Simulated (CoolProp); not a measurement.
The fluid at 243.59 K and 2.58 MPa is throttled through a valve to 0.658 MPa with no heat exchange. The same conditions are run with several fluids, on thermodynamics alone (safety and materials aside).

Computed with CoolProp (reference Helmholtz-energy equation of state of each fluid (hydrogen chloride: Thol 2018; 1-butene: Lemmon 2005; R507A: Lemmon 2003; tetrahydrofuran: Fiedler 2023; R1234ze(E): Thol 2016)). Blends and air are pseudo-pure fits.

| fluid | temperature change (K) | final phase | final density (kg/m³) |
|---|---|---|---|
| hydrogen chloride | -14.6 | two-phase, vapour fraction 0.066 | 179 |
| 1-butene | +0.8 | liquid | ? |
| R507A | +0.4 | liquid | ? |
| tetrahydrofuran | +1.0 | liquid | 940 |
| R1234ze(E) | ? | liquid | 1320 |

**Question.** Some entries are withheld; supply them.

**Answer.** 
- 1-butene, final density (kg/m³): 651
- R507A, final density (kg/m³): 1260
- R1234ze(E), temperature change (K): +0.6
